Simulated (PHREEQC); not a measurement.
1.2 mol of Quartz (SiO2) reacts with 1 kg of water at 80 °C by the database's rate law, with 14 m² per mol, salt factor 1. O2 is buffered at 0.21 atm. CO2 is held at log p = -3.4 (atm). Nothing may precipitate in this run.

Base run: PHREEQC, ion-association model, phreeqc.dat. Each further column changes one thing. The table gives dissolved Si (mol/kgw).

```tsv
time (s)	base	surface area ten times larger	temperature from 80 to 95 °C
5000	4.87e-7	4.85e-6	1.70e-6
12600	1.23e-6	1.21e-5	4.26e-6
19900	1.93e-6	1.90e-5	6.72e-6
50000	4.85e-6	4.64e-5	1.68e-5
126000	1.21e-5	0.000109	4.15e-5
199000	1.90e-5	0.000161	6.45e-5
500000	4.64e-5	0.000313	0.000151
1260000	0.000109	0.000461	0.000322
1990000	0.000161	0.000494	0.000437
5000000	0.000313	0.000505	0.000649
```

Constants without temperature data keep their 25 °C values here.
